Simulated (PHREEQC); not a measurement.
PHREEQC input (ion-association model, wateq4f.dat):

```
SOLUTION 1
  temp 25
  units mol/kgw
  pH 7 charge
  Cl 0.0039
  Fe(3) 0.0013
  Se(6) 0.00016
  Na 0.02232
  S(6) 0.0136
END
```

Output (species under 1e-12 mol/kgw left out):

```
Initial solution 1.

-----------------------------Solution composition------------------------------

	Elements           Molality       Moles

	Cl                3.900e-03   3.900e-03
	Fe(3)             1.300e-03   1.300e-03
	Na                2.232e-02   2.232e-02
	S(6)              1.360e-02   1.360e-02
	Se(6)             1.600e-04   1.600e-04

----------------------------Description of solution----------------------------

                                       pH  =   2.520      Charge balance
                                       pe  =   4.000
                        Activity of water  =   0.999
                 Ionic strength (mol/kgw)  =   3.708e-02
                       Mass of water (kg)  =   1.000e+00
                 Total alkalinity (eq/kg)  =  -7.800e-03
                       Temperature (°C)  =  25.00
                  Electrical balance (eq)  =   4.717e-11
 Percent error, 100*(Cat-|An|)/(Cat+|An|)  =   0.00
                               Iterations  =  12
                                  Total H  = 1.110178e+02
                                  Total O  = 5.556133e+01

----------------------------Distribution of species----------------------------

                                               Log       Log       Log    mole V
   Species          Molality    Activity  Molality  Activity     Gamma  cm³/mol

   H+              3.491e-03   3.023e-03    -2.457    -2.520    -0.063      0.00
   OH-             3.982e-12   3.309e-12   -11.400   -11.480    -0.080     (0)
   H2O             5.551e+01   9.993e-01     1.744    -0.000     0.000     18.07
Cl            3.900e-03
   Cl-             3.897e-03   3.242e-03    -2.409    -2.489    -0.080     (0)
   FeCl+2          3.089e-06   1.554e-06    -5.510    -5.809    -0.298     (0)
   FeCl2+          2.685e-08   2.250e-08    -7.571    -7.648    -0.077     (0)
   FeCl3           7.235e-12   7.297e-12   -11.141   -11.137     0.004     (0)
Fe(3)         1.300e-03
   FeSO4+          1.037e-03   8.735e-04    -2.984    -3.059    -0.075     (0)
   Fe(SO4)2-       1.145e-04   9.594e-05    -3.941    -4.018    -0.077     (0)
   FeOH+2          6.734e-05   3.387e-05    -4.172    -4.470    -0.298     (0)
   Fe+3            5.805e-05   1.587e-05    -4.236    -4.799    -0.563     (0)
   FeHSO4+2        1.433e-05   7.071e-06    -4.844    -5.151    -0.307     (0)
   Fe(OH)2+        4.388e-06   3.708e-06    -5.358    -5.431    -0.073     (0)
   FeCl+2          3.089e-06   1.554e-06    -5.510    -5.809    -0.298     (0)
   Fe2(OH)2+4      5.206e-07   3.088e-08    -6.284    -7.510    -1.227     (0)
   FeCl2+          2.685e-08   2.250e-08    -7.571    -7.648    -0.077     (0)
   Fe3(OH)4+5      1.976e-09   2.392e-11    -8.704   -10.621    -1.917     (0)
   Fe(OH)3         1.565e-10   1.579e-10    -9.805    -9.802     0.004     (0)
   FeCl3           7.235e-12   7.297e-12   -11.141   -11.137     0.004     (0)
Na            2.232e-02
   Na+             2.178e-02   1.830e-02    -1.662    -1.738    -0.076     (0)
   NaSO4-          5.449e-04   4.604e-04    -3.264    -3.337    -0.073     (0)
S(6)          1.360e-02
   SO4-2           1.002e-02   5.020e-03    -1.999    -2.299    -0.300     (0)
   HSO4-           1.759e-03   1.475e-03    -2.755    -2.831    -0.076     (0)
   FeSO4+          1.037e-03   8.735e-04    -2.984    -3.059    -0.075     (0)
   NaSO4-          5.449e-04   4.604e-04    -3.264    -3.337    -0.073     (0)
   Fe(SO4)2-       1.145e-04   9.594e-05    -3.941    -4.018    -0.077     (0)
   FeHSO4+2        1.433e-05   7.071e-06    -4.844    -5.151    -0.307     (0)
Se(6)         1.600e-04
   SeO4-2          1.480e-04   7.302e-05    -3.830    -4.137    -0.307     (0)
   HSeO4-          1.204e-05   1.009e-05    -4.919    -4.996    -0.077     (0)

------------------------------Saturation indices-------------------------------

  Phase               SI** log IAP   log K(298 K,   1 atm)

  Fe(OH)2.7Cl.3     4.30      1.26   -3.04  Fe(OH)2.7Cl0.3
  Fe(OH)3(a)       -2.13      2.76    4.89  Fe(OH)3
  Goethite          3.76      2.76   -1.00  FeOOH
  H2(g)           -13.04    -16.19   -3.15  H2
  H2O(g)           -1.51     -0.00    1.51  H2O
  Halite           -5.81     -4.23    1.58  NaCl
  Hematite          9.53      5.52   -4.01  Fe2O3
  Jarosite-Na      -0.34     -5.62   -5.28  NaFe3(SO4)2(OH)6
  JarositeH        -1.01     -6.40   -5.39  (H3O)Fe3(SO4)2(OH)6
  Maghemite        -0.87      5.52    6.39  Fe2O3
  Mirabilite       -4.66     -5.78   -1.11  Na2SO4:10H2O
  O2(g)           -57.11    -60.00   -2.89  O2
  Thenardite       -5.60     -5.77   -0.18  Na2SO4

**For a gas, SI = log10(fugacity). Fugacity = pressure * phi / 1 atm.
  For ideal gases, phi = 1.
```

Precipitation was switched off in this run. Examples of supersaturated solids here: Hematite (slow to form), Goethite (slow to form). Others may be too. Rows of some solids may be left out of the saturation table. The pe isn't typed and stays at its default of 4, so the indices of metals, sulfur and redox gases mean little.
